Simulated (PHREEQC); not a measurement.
Part of a PHREEQC output (ion-association model, wateq4f.dat) (species under 1e-09 mol/kgw left out):

```
Initial solution 1.

-----------------------------Solution composition------------------------------

	Elements           Molality       Moles

	F                 1.052e-02   1.052e-02
	Tma               5.200e-04   5.200e-04

----------------------------Description of solution----------------------------

                                       pH  =   2.674      Charge balance
                                       pe  =   4.000
                        Activity of water  =   1.000
                 Ionic strength (mol/kgw)  =   2.754e-03
                       Mass of water (kg)  =   1.000e+00
                 Total alkalinity (eq/kg)  =  -1.000e-02
                       Temperature (°C)  =  20.00
                  Electrical balance (eq)  =  -9.811e-14
 Percent error, 100*(Cat-|An|)/(Cat+|An|)  =  -0.00
                               Iterations  =   7
                                  Total H  = 1.110224e+02
                                  Total O  = 5.550622e+01

----------------------------Distribution of species----------------------------

                                               Log       Log       Log    mole V
   Species          Molality    Activity  Molality  Activity     Gamma  cm³/mol

   H+              2.234e-03   2.119e-03    -2.651    -2.674    -0.023      0.00
   H2O             5.551e+01   9.998e-01     1.744    -0.000     0.000     18.05
F             1.052e-02
   HF              7.356e-03   7.360e-03    -2.133    -2.133     0.000     (0)
   F-              2.682e-03   2.532e-03    -2.572    -2.597    -0.025     (0)
   H2F2            1.686e-04   1.687e-04    -3.773    -3.773     0.000     (0)
   HF2-            7.263e-05   6.856e-05    -4.139    -4.164    -0.025     (0)
Tma           5.200e-04
   Tma+            5.200e-04   4.911e-04    -3.284    -3.309    -0.025     (0)

------------------------------Saturation indices-------------------------------

  Phase               SI** log IAP   log K(293 K,   1 atm)

  H2(g)           -13.35    -16.48   -3.13  H2
  H2O(g)           -1.64     -0.00    1.64  H2O
  O2(g)           -58.22    -61.07   -2.85  O2

**For a gas, SI = log10(fugacity). Fugacity = pressure * phi / 1 atm.
  For ideal gases, phi = 1.
```

Q: What share of the F does its main species hold, and what mean charge does dissolved F carry?

A: HF holds 70 % of the F; over all its species the charge per F is -0.26.

Precipitation was switched off in this run. (CH3)4N+ isn't in the database: it is added as a free cation with an ion size of 4 Å. Rows of some solids may be left out of the saturation table. The pe isn't typed and stays at its default of 4, so the indices of metals, sulfur and redox gases mean little.
